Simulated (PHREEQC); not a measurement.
Part of a PHREEQC output (ion-association model, phreeqc.dat) (species under 1e-09 mol/kgw left out):

```
Initial solution 1.

-----------------------------Solution composition------------------------------

	Elements           Molality       Moles

	Cl                5.656e-03   5.656e-03
	N(5)              5.500e-02   5.500e-02
	Na                6.050e-02   6.050e-02
	Pb                7.800e-05   7.800e-05

----------------------------Description of solution----------------------------

                                       pH  =   6.159      Charge balance
                                       pe  =   4.000
    Specific Conductance (µS/cm,  25°C)  = 6355
                        Density (g/cm³)  =   1.00039
                               Volume (L)  =   1.00463
                        Activity of water  =   0.998
                 Ionic strength (mol/kgw)  =   6.069e-02
                       Mass of water (kg)  =   1.000e+00
                 Total alkalinity (eq/kg)  =  -1.021e-17
                       Temperature (°C)  =  25.00
                  Electrical balance (eq)  =  -5.852e-18
 Percent error, 100*(Cat-|An|)/(Cat+|An|)  =  -0.00
                               Iterations  =   5
                                  Total H  = 1.110124e+02
                                  Total O  = 5.567122e+01

----------------------------Distribution of species----------------------------

                                               Log       Log       Log    mole V
   Species          Molality    Activity  Molality  Activity     Gamma  cm³/mol

   H+              8.205e-07   6.941e-07    -6.086    -6.159    -0.073      0.00
   OH-             1.823e-08   1.455e-08    -7.739    -7.837    -0.098     -3.84
   H2O             5.551e+01   9.979e-01     1.744    -0.001     0.000     18.07
Cl            5.656e-03
   Cl-             5.651e-03   4.529e-03    -2.248    -2.344    -0.096     18.27
   PbCl+           5.141e-06   4.164e-06    -5.289    -5.380    -0.092      8.08
   PbCl2           2.948e-08   2.989e-08    -7.531    -7.524     0.006     34.97
N(5)          5.500e-02
   NO3-            5.498e-02   4.356e-02    -1.260    -1.361    -0.101     29.70
   PbNO3+          1.837e-05   1.488e-05    -4.736    -4.827    -0.092     (0)
Na            6.050e-02
   Na+             6.050e-02   4.924e-02    -1.218    -1.308    -0.089     -1.18
Pb            7.800e-05
   Pb+2            5.365e-05   2.309e-05    -4.270    -4.636    -0.366    -14.98
   PbNO3+          1.837e-05   1.488e-05    -4.736    -4.827    -0.092     (0)
   PbCl+           5.141e-06   4.164e-06    -5.289    -5.380    -0.092      8.08
   PbOH+           7.993e-07   6.475e-07    -6.097    -6.189    -0.092     (0)
   PbCl2           2.948e-08   2.989e-08    -7.531    -7.524     0.006     34.97
   Pb2OH+3         2.231e-09   3.347e-10    -8.652    -9.475    -0.824     (0)

------------------------------Saturation indices-------------------------------

  Phase               SI** log IAP   log K(298 K,   1 atm)

  H2(g)           -20.37    -23.47   -3.10  H2
  H2O(g)           -1.50     -0.00    1.50  H2O
  Halite           -5.22     -3.65    1.57  NaCl
  O2(g)           -42.56    -45.45   -2.89  O2
  Pb(OH)2          -0.47      7.68    8.15  Pb(OH)2

**For a gas, SI = log10(fugacity). Fugacity = pressure * phi / 1 atm.
  For ideal gases, phi = 1.
```

Task: What share of the Pb does its main species hold, and what mean charge does dissolved Pb carry?

Result: Pb+2 holds 69 % of the Pb; over all its species the charge per Pb is 1.69.

This is a speciation only: nothing precipitates in the calculation. Rows of some solids may be left out of the saturation table. The pe isn't typed and stays at its default of 4, so the indices of metals, sulfur and redox gases mean little.
